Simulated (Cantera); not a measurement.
Input (Python, Cantera):

```python
import numpy as np
import cantera as ct

gas = ct.Solution("gri30.yaml")
gas.TPX = 1300, 420000, {'CH2O': 0.0055, 'O2': 0.002, 'N2': 1}
inlet = ct.Reservoir(gas, clone=True)

reactor = ct.IdealGasConstPressureReactor(gas, energy="off", clone=False)
exhaust = ct.Reservoir(gas, clone=True)
tau = [24, 4.8, 0.94, 0.19, 0.037, 0.0072, 0.0014, 0.00028][0]
for a, b in ((inlet, reactor), (reactor, exhaust)):
    ct.MassFlowController(a, b, mdot=lambda t: reactor.mass / tau)
net = ct.ReactorNet([reactor])
show = ['CH2O', 'O2', 'H2O2', 'H2O', 'H2']

rows = []
print(f"{'tau/s':>10s}{'T/K':>9s}" + "".join(f"{s:>11s}" for s in show))
for tau in [24, 4.8, 0.94, 0.19, 0.037, 0.0072, 0.0014, 0.00028]:
    net.initial_time = 0.0
    net.advance(30 * tau)
    before = gas.X
    net.advance(40 * tau)
    drift = np.max(np.abs(gas.X - before) / (gas.X + 1e-9))
    rows.append([gas.T, *gas[show].X, drift])
    print(f"{tau:10.3e}{gas.T:9.1f}" + "".join(f"{x:11.3e}" for x in gas[show].X))
```

Output:

```
     tau/s      T/K       CH2O         O2       H2O2        H2O         H2
 2.400e+01   1300.0  6.197e-08  9.428e-07  3.834e-12  2.343e-03  3.094e-03
 4.800e+00   1300.0  1.427e-07  2.171e-06  1.006e-11  2.357e-03  3.076e-03
 9.400e-01   1300.0  3.356e-07  5.102e-06  2.709e-11  2.389e-03  3.037e-03
 1.900e-01   1300.0  7.889e-07  1.198e-05  7.733e-11  2.453e-03  2.957e-03
 3.700e-02   1300.0  1.971e-06  2.982e-05  2.651e-10  2.568e-03  2.811e-03
 7.200e-03   1300.0  5.473e-06  8.179e-05  1.119e-09  2.709e-03  2.615e-03
 1.400e-03   1300.0  1.973e-05  2.730e-04  5.401e-09  2.677e-03  2.587e-03
 2.800e-04   1300.0  2.170e-03  1.711e-03  3.826e-06  4.612e-04  2.791e-03
```

Computed with Cantera and GRI-Mech 3.0 (53 species, 325 reactions).
